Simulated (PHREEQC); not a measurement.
PHREEQC input (ion-association model, wateq4f.dat):

```
SOLUTION_SPECIES
  PO4-3 + 3H+ = H3PO4  # constants of phreeqc.dat
    -log_k 21.721
    -delta_h -10.1 kJ
SOLUTION 1
  temp 25
  units mmol/kgw
  pH 7 charge
  F 86.059
  Cs 0.059
  Si 12
  N(-3) 24
  P 3.6
END
```

Output (species under 1e-12 mol/kgw left out):

```
Initial solution 1.

-----------------------------Solution composition------------------------------

	Elements           Molality       Moles

	Cs                5.900e-05   5.900e-05
	F                 8.606e-02   8.606e-02
	N(-3)             2.400e-02   2.400e-02
	P                 3.600e-03   3.600e-03
	Si                1.200e-02   1.200e-02

----------------------------Description of solution----------------------------

                                       pH  =   2.395      Charge balance
                                       pe  =   4.000
                        Activity of water  =   0.999
                 Ionic strength (mol/kgw)  =   4.073e-02
                       Mass of water (kg)  =   1.000e+00
                 Total alkalinity (eq/kg)  =  -6.560e-02
                       Temperature (°C)  =  25.00
                  Electrical balance (eq)  =  -4.267e-16
 Percent error, 100*(Cat-|An|)/(Cat+|An|)  =  -0.00
                               Iterations  =  13
                                  Total H  = 1.111332e+02
                                  Total O  = 5.552062e+01

----------------------------Distribution of species----------------------------

                                               Log       Log       Log    mole V
   Species          Molality    Activity  Molality  Activity     Gamma  cm³/mol

   H+              4.674e-03   4.029e-03    -2.330    -2.395    -0.064      0.00
   OH-             3.009e-12   2.482e-12   -11.522   -11.605    -0.084     (0)
   H2O             5.551e+01   9.990e-01     1.744    -0.000     0.000     18.07
Cs            5.900e-05
   Cs+             5.900e-05   4.914e-05    -4.229    -4.309    -0.079     (0)
F             8.606e-02
   SiF6-2          1.200e-02   5.888e-03    -1.921    -2.230    -0.309     (0)
   HF              1.101e-02   1.111e-02    -1.958    -1.954     0.004     (0)
   F-              2.228e-03   1.838e-03    -2.652    -2.736    -0.084     (0)
   H2F2            3.186e-04   3.216e-04    -3.497    -3.493     0.004     (0)
   HF2-            9.499e-05   7.837e-05    -4.022    -4.106    -0.084     (0)
N(-3)         2.400e-02
   NH4+            2.400e-02   1.999e-02    -1.620    -1.699    -0.079     (0)
   NH3             2.827e-09   2.827e-09    -8.549    -8.549     0.000     (0)
P             3.600e-03
   H2PO4-          2.410e-03   2.024e-03    -2.618    -2.694    -0.076     (0)
   H3PO4           1.190e-03   1.201e-03    -2.925    -2.921     0.004     (0)
   HPO4-2          6.357e-08   3.119e-08    -7.197    -7.506    -0.309     (0)
Si            1.200e-02
   SiF6-2          1.200e-02   5.888e-03    -1.921    -2.230    -0.309     (0)
   H4SiO4          3.772e-07   3.807e-07    -6.423    -6.419     0.004     (0)

------------------------------Saturation indices-------------------------------

  Phase               SI** log IAP   log K(298 K,   1 atm)

  Chalcedony       -2.87     -6.42   -3.55  SiO2
  Cristobalite     -2.83     -6.42   -3.59  SiO2
  H2(g)           -12.79    -15.94   -3.15  H2
  H2O(g)           -1.51     -0.00    1.51  H2O
  NH3(g)          -10.32     -8.55    1.77  NH3
  O2(g)           -57.61    -60.50   -2.89  O2
  Quartz           -2.44     -6.42   -3.98  SiO2
  Silicagel        -3.40     -6.42   -3.02  SiO2
  SiO2(a)          -3.71     -6.42   -2.71  SiO2

**For a gas, SI = log10(fugacity). Fugacity = pressure * phi / 1 atm.
  For ideal gases, phi = 1.
```

No solid was allowed to form. Complexes and solids missing from the database can't appear. H3PO4, which wateq4f.dat lacks, is added to it with the constant of phreeqc.dat. SiF6-2 is the database's only silicon fluoride. Rows of some solids may be left out of the saturation table. The pe isn't typed and stays at its default of 4, so the indices of metals, sulfur and redox gases mean little.
